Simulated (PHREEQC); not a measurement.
Solution (25 °C): 0.0014 mol/kgw NH4HF2, 0.0094 mol/kgw H2SiF6 and 0.00035 mol/kgw HCl. Closed to the air; pH follows from the charge balance.

Model: ion-association model, wateq4f.dat, run in PHREEQC.

### Question
Give the saturation index SI = log(IAP/K) of Quartz (SiO2), Chalcedony (SiO2), SiO2(a) (SiO2), before anything precipitates. Which could form?

### Answer
Quartz +0.64; Chalcedony +0.21; SiO2(a) -0.63. Supersaturated: Quartz, Chalcedony. (pH 1.82.)

SiF6-2 is the database's only silicon fluoride.

A positive SI says that a solid can form, not how fast.
